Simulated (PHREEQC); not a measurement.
PHREEQC input (ion-association model, phreeqc.dat):

```
SOLUTION 1
  temp 60
  units mmol/kgw
  pH 7 charge
  Cl 45.4
  Zn 8.7
  K 28
  S(6) 15
  Fe(2) 15
END
```

Output (species under 1e-08 mol/kgw left out):

```
Initial solution 1.

-----------------------------Solution composition------------------------------

	Elements           Molality       Moles

	Cl                4.540e-02   4.540e-02
	Fe(2)             1.500e-02   1.500e-02
	K                 2.800e-02   2.800e-02
	S(6)              1.500e-02   1.500e-02
	Zn                8.700e-03   8.700e-03

----------------------------Description of solution----------------------------

                                       pH  =   5.305      Charge balance
                                       pe  =   4.000
    Specific Conductance (µS/cm,  60°C)  = 12636
                        Density (g/cm³)  =   0.98777
                               Volume (L)  =   1.01801
                        Activity of water  =   0.998
                 Ionic strength (mol/kgw)  =   8.606e-02
                       Mass of water (kg)  =   1.000e+00
                 Total alkalinity (eq/kg)  =  -1.410e-15
                       Temperature (°C)  =  60.00
                  Electrical balance (eq)  =   9.399e-14
 Percent error, 100*(Cat-|An|)/(Cat+|An|)  =   0.00
                               Iterations  =   6
                                  Total H  = 1.110125e+02
                                  Total O  = 5.556623e+01

----------------------------Distribution of species----------------------------

                                               Log       Log       Log    mole V
   Species          Molality    Activity  Molality  Activity     Gamma  cm³/mol

   H+              6.032e-06   4.960e-06    -5.220    -5.305    -0.085      0.00
   OH-             2.557e-08   1.943e-08    -7.592    -7.711    -0.119     -3.52
   H2O             5.551e+01   9.982e-01     1.744    -0.001     0.000     18.32
Cl            4.540e-02
   Cl-             4.408e-02   3.370e-02    -1.356    -1.472    -0.117     18.39
   ZnCl+           9.992e-04   7.667e-04    -3.000    -3.115    -0.115      8.72
   FeCl+           2.558e-04   1.987e-04    -3.592    -3.702    -0.110     (0)
   ZnCl2           3.008e-05   3.069e-05    -4.522    -4.513     0.009     56.45
   ZnCl3-          1.825e-06   1.400e-06    -5.739    -5.854    -0.115     18.39
   ZnOHCl          4.677e-07   4.770e-07    -6.330    -6.321     0.009     (0)
   ZnCl4-2         8.153e-08   3.031e-08    -7.089    -7.518    -0.430    149.00
Fe(2)         1.500e-02
   Fe+2            1.081e-02   4.272e-03    -1.966    -2.369    -0.403    -19.97
   FeSO4           3.930e-03   4.009e-03    -2.406    -2.397     0.009     -5.45
   FeCl+           2.558e-04   1.987e-04    -3.592    -3.702    -0.110     (0)
   FeOH+           3.617e-06   2.824e-06    -5.442    -5.549    -0.107     (0)
   FeHSO4+         2.235e-07   1.736e-07    -6.651    -6.761    -0.110     (0)
K             2.800e-02
   K+              2.705e-02   2.062e-02    -1.568    -1.686    -0.118      9.99
   KSO4-           9.479e-04   7.449e-04    -3.023    -3.128    -0.105     34.60
S(6)          1.500e-02
   SO4-2           8.071e-03   2.977e-03    -2.093    -2.526    -0.433     17.37
   FeSO4           3.930e-03   4.009e-03    -2.406    -2.397     0.009     -5.45
   ZnSO4           1.849e-03   1.886e-03    -2.733    -2.724     0.009     17.98
   KSO4-           9.479e-04   7.449e-04    -3.023    -3.128    -0.105     34.60
   Zn(SO4)2-2      9.852e-05   3.586e-05    -4.006    -4.445    -0.439      7.81
   HSO4-           4.351e-06   3.380e-06    -5.361    -5.471    -0.110     41.71
   FeHSO4+         2.235e-07   1.736e-07    -6.651    -6.761    -0.110     (0)
Zn            8.700e-03
   Zn+2            5.714e-03   2.124e-03    -2.243    -2.673    -0.430    -26.57
   ZnSO4           1.849e-03   1.886e-03    -2.733    -2.724     0.009     17.98
   ZnCl+           9.992e-04   7.667e-04    -3.000    -3.115    -0.115      8.72
   Zn(SO4)2-2      9.852e-05   3.586e-05    -4.006    -4.445    -0.439      7.81
   ZnCl2           3.008e-05   3.069e-05    -4.522    -4.513     0.009     56.45
   ZnOH+           6.495e-06   5.045e-06    -5.187    -5.297    -0.110     (0)
   ZnCl3-          1.825e-06   1.400e-06    -5.739    -5.854    -0.115     18.39
   ZnOHCl          4.677e-07   4.770e-07    -6.330    -6.321     0.009     (0)
   ZnCl4-2         8.153e-08   3.031e-08    -7.089    -7.518    -0.430    149.00

------------------------------Saturation indices-------------------------------

  Phase               SI** log IAP   log K(333 K,   1 atm)

  H2(g)           -18.76    -21.89   -3.14  H2
  H2O(g)           -0.71     -0.00    0.71  H2O
  Melanterite      -3.03     -4.90   -1.87  FeSO4:7H2O
  O2(g)           -35.42    -38.48   -3.06  O2
  Sylvite          -4.21     -3.16    1.06  KCl
  Zn(OH)2(e)       -3.57      7.93   11.50  Zn(OH)2

**For a gas, SI = log10(fugacity). Fugacity = pressure * phi / 1 atm.
  For ideal gases, phi = 1.
```

Precipitation was switched off in this run. At this temperature some constants are extrapolated from 25 °C, and those without enthalpy data are left unchanged. Rows of some solids may be left out of the saturation table. The pe isn't typed and stays at its default of 4, so the indices of metals, sulfur and redox gases mean little. Solids whose constants lack an enthalpy keep their 25 °C log K in the table.
